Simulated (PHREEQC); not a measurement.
Predominance of Fe at 25 °C: total Fe 0.0002 mol/kgw, in an inert sodium salt; pH is set by adding NaOH or an inert acid, and the ionic strength runs from 0.0017 to 0.32 mol/kgw over the map. No CO2 enters from the air. The second axis is log10 of total P in mol/kgw; Fe is present as Fe(3), under 0.21 atm of O2. Only these solids could form: Goethite, Strengite.  Each point names the form that holds most of the Fe.

Computed with PHREEQC (ion-association model, wateq4f.dat).

```
log total P | pH from 1 to 9 in steps of 0.67
  -1.2 | 4222221111111
  -1.7 | 4222211111111
  -2.2 | 4222111111111
  -2.7 | 4222111111111
  -3.2 | 4211111111111
  -3.7 | 3111111111111
  -4.2 | 3111111111111
  -4.7 | 3111111111111
  -5.2 | 3111111111111
  -5.7 | 3111111111111
  -6.2 | 3111111111111
  -6.7 | 3111111111111
  -7.2 | 3111111111111
```

Key: 1 = Goethite (solid), 2 = Strengite (solid), 3 = Fe+3, 4 = FeH2PO4+2.

Phases and species missing from the database can't appear, and slow reactions may keep a real system off this map. H3PO4, which wateq4f.dat lacks, is added to it with the constant of phreeqc.dat.
